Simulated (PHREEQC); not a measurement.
Solution (25 °C): 0.011 mol/kgw Na2CO3, 0.00028 mol/kgw H3AsO4 and 0.002 mol/kgw NiSO4. Closed to the air; pH follows from the charge balance.

Equilibrium calculation in PHREEQC: ion-association model, wateq4f.dat.

Give the saturation index SI = log(IAP/K) of Ni(OH)2 (Ni(OH)2), Ni4(OH)6SO4 (Ni4(OH)6SO4), Mirabilite (Na2SO4:10H2O), Nahcolite (NaHCO3), Natron (Na2CO3:10H2O), before anything precipitates. Which could form?

Ni(OH)2 +2.66; Ni4(OH)6SO4 -2.60; Mirabilite -5.39; Nahcolite -4.17; Natron -4.77. Supersaturated: Ni(OH)2. (pH 10.72.)

The database has no arsenate complexes of Ni. The database's nickel carbonate constants are estimates that later reviews lower a good deal.

A positive SI says that a solid can form, not how fast.
